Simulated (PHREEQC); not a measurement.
0.91 mol of Quartz (SiO2) reacts with 1 kg of water at 25 °C by the database's rate law, with 17 m² per mol, salt factor 1. O2 is buffered at 0.21 atm. CO2 from the air is kept out. Nothing may precipitate in this run.

Base run: PHREEQC, ion-association model, phreeqc.dat. Each further column changes one thing. The table gives pH.

```json
[
 {"time (s)": "500000", "base": "7.00", "surface area ten times larger": "6.99", "temperature from 25 to 40 °C": "6.77"},
 {"time (s)": "1500000", "base": "7.00", "surface area ten times larger": "6.98", "temperature from 25 to 40 °C": "6.76"},
 {"time (s)": "2000000", "base": "7.00", "surface area ten times larger": "6.98", "temperature from 25 to 40 °C": "6.76"},
 {"time (s)": "2500000", "base": "6.99", "surface area ten times larger": "6.97", "temperature from 25 to 40 °C": "6.76"},
 {"time (s)": "3500000", "base": "6.99", "surface area ten times larger": "6.97", "temperature from 25 to 40 °C": "6.76"},
 {"time (s)": "4500000", "base": "6.99", "surface area ten times larger": "6.96", "temperature from 25 to 40 °C": "6.75"},
 {"time (s)": "5000000", "base": "6.99", "surface area ten times larger": "6.96", "temperature from 25 to 40 °C": "6.75"},
 {"time (s)": "5500000", "base": "6.99", "surface area ten times larger": "6.95", "temperature from 25 to 40 °C": "6.75"},
 {"time (s)": "6500000", "base": "6.99", "surface area ten times larger": "6.95", "temperature from 25 to 40 °C": "6.75"},
 {"time (s)": "7500000", "base": "6.99", "surface area ten times larger": "6.94", "temperature from 25 to 40 °C": "6.75"},
 {"time (s)": "8000000", "base": "6.99", "surface area ten times larger": "6.94", "temperature from 25 to 40 °C": "6.74"}
]
```

 Constants without temperature data keep their 25 °C values here.
